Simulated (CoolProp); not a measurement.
The fluid at 293.15 K and 0.0046 MPa expands adiabatically to 0.00215 MPa with isentropic efficiency 1. The same conditions are run with several fluids, on thermodynamics alone (safety and materials aside).

Values from CoolProp's reference Helmholtz-energy equation of state of each fluid (diethyl ether: Thol 2014; hydrogen sulfide: Lemmon 2006; R236EA: Rui 2013; n-hexane: Thol 2019; R245ca: Zhou 2016).

```csv
fluid,work (kJ/kg),final temperature (K),final density (kg/m³)
diethyl ether,24.3,277.7,0.0691
hydrogen sulfide,49.6,243.1,0.0363
R236EA,11.9,278.8,0.141
n-hexane,21.0,280.0,0.0798
R245ca,13.4,277.5,0.125
```
